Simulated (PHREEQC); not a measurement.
Solution (89 °C): 0.0038 mol NaOH, 0.00049 mol K2SiO3 and 0.00046 mol K2CO3 per kg of water. Closed to the air; pH follows from the charge balance.

Model: ion-association model, wateq4f.dat, run in PHREEQC.

### Question
Give the saturation index SI = log(IAP/K) of Quartz (SiO2), SiO2(a) (SiO2), Chalcedony (SiO2), before anything precipitates. Which could form?

### Answer
Quartz -1.09; SiO2(a) -2.02; Chalcedony -1.36. All of them are undersaturated. (pH 10.06.)

Away from 25 °C the constants follow the database's enthalpies or fits; those with neither stay at their 25 °C values.

A positive SI says that a solid can form, not how fast.
